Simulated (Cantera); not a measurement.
Standard-state values (1 bar) from the NASA 1993 polynomials, evaluated with Cantera. Values are per mole of reaction as written; species without (g) are pure solids or liquids, kept so even where they would boil at 1 bar. ZrN: taken at fixed stoichiometry.

2 ZrO2(g) + N2(g) = 4 O(g) + 2 ZrN

| T (K) | ΔH° (kJ) | ΔS° (J/K) | ΔG° (kJ) | log10 K |
|---|---|---|---|---|
| 300 | … | … | … | … |
| 473 | 846.7 | 4.6 | 844.6 | -93.27 |
| 673 | … | … | … | … |
| 873 | 864.7 | 32.2 | 836.6 | -50.06 |
| 1073 | 873.5 | 41.2 | 829.3 | -40.37 |
| 1273 | … | … | … | … |
| 1473 | … | … | … | … |

**Question.** Complete the blanks.

**Answer.** 
- 300, ΔH° (kJ): 838.7
- 300, ΔS° (J/K): -16.7
- 300, ΔG° (kJ): 843.7
- 300, log10 K: -146.90
- 673, ΔH° (kJ): 855.9
- 673, ΔS° (J/K): 20.7
- 673, ΔG° (kJ): 842.0
- 673, log10 K: -65.35
- 1273, ΔH° (kJ): 882.5
- 1273, ΔS° (J/K): 48.9
- 1273, ΔG° (kJ): 820.2
- 1273, log10 K: -33.66
- 1473, ΔH° (kJ): 891.7
- 1473, ΔS° (J/K): 55.6
- 1473, ΔG° (kJ): 809.8
- 1473, log10 K: -28.71
